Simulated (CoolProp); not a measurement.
A simple Rankine cycle with 1-butene: condensing at 328.15 K, boiler at 2.56 MPa, turbine inlet 407.8 K, turbine efficiency 0.85, pump efficiency 0.8, no recuperator. Each further row changes one setting.

Computed with CoolProp (reference Helmholtz-energy equation of state, Lemmon 2005). It is a short technical equation, of lower accuracy than the large ones.

```
case                             thermal efficiency (%)  net work (kJ/kg)  heat in (kJ/kg)  turbine exit temperature (K)  volume ratio over the turbine
-------------------------------  ----------------------  ----------------  ---------------  ----------------------------  -----------------------------
as stated                                          11.0              46.3              422                         355.3                           4.30
turbine inlet 427.8 K                              11.0              52.1              473                         378.9                              …
condensing temperature 320.15 K                    12.2                 …              441                         348.9                           5.27
boiler pressure 1.79 MPa                            8.6              38.4              449                         373.6                              …
turbine efficiency 0.75                               …              40.4              422                         358.4                           4.36
```

### Question
Fill in the missing entries.

### Answer

- turbine inlet 427.8 K, volume ratio over the turbine: 4.09
- condensing temperature 320.15 K, net work (kJ/kg): 54.0
- boiler pressure 1.79 MPa, volume ratio over the turbine: 2.75
- turbine efficiency 0.75, thermal efficiency (%): 9.6
